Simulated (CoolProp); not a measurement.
A single-stage vapour-compression cycle with the fluid: evaporating at 257.15 K (dew point), condensing at 280.15 K (bubble point), superheat 2 K, subcooling 2 K, compressor efficiency 0.7, no pressure losses. The same conditions are run with several fluids, on thermodynamics alone (safety and materials aside).

Computed with CoolProp (reference Helmholtz-energy equation of state of each fluid (CHF3 (R23): Penoncello 2003; vinyl chloride: Thol 2022; C3F8 (R218): Lemmon 2006; R1336mzz(E): Akasaka 2023; R1132(E): Akasaka 2024; R123: Younglove 1994)).

Task: Rank CHF3 (R23), vinyl chloride, C3F8 (R218), R1336mzz(E), R1132(E), R123 by cooling COP, highest first.

Result: R123 (7.38), vinyl chloride (7.32), R1336mzz(E) (7.20), R1132(E) (7.03), C3F8 (R218) (6.72), CHF3 (R23) (6.07)

| fluid | pressure ratio | discharge temperature (K) | refrigerating effect (kJ/kg) | volumetric capacity (kJ/m³) |
|---|---|---|---|---|
| CHF3 (R23) | 1.90 | 300.7 | 134 | 9100 |
| vinyl chloride | 2.39 | 314.5 | 327 | 906 |
| C3F8 (R218) | 2.18 | 280.1 | 76.4 | 1740 |
| R1336mzz(E) | 2.84 | 285.9 | 141 | 378 |
| R1132(E) | 2.10 | 301.8 | 236 | 3730 |
| R123 | 2.99 | 295.5 | 168 | 179 |

The compression ends wet for: C3F8 (R218).
